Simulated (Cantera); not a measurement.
Standard-state values (1 bar) from the NASA 1993 polynomials, evaluated with Cantera. Values are per mole of reaction as written; species without (g) are pure solids or liquids, kept so even where they would boil at 1 bar.

Q: Between 300 and 1250 K, where is each reaction favourable under standard conditions?
- K₂CO₃ → 2 O(g) + 2 K + CO(g)
- 2 K + CO₂(g) + O(g) → K₂CO₃

A: 
- K₂CO₃ → 2 O(g) + 2 K + CO(g): ΔG° is 1390 kJ at 300 K and 917 kJ at 1250 K; it stays positive (K < 1). ΔH° is 1486 kJ and ΔS° 455 J/K at 1250 K.
- 2 K + CO₂(g) + O(g) → K₂CO₃: ΔG° is -901 kJ at 300 K and -572 kJ at 1250 K; it stays negative (K > 1). ΔH° is -950 kJ and ΔS° -303 J/K at 1250 K.
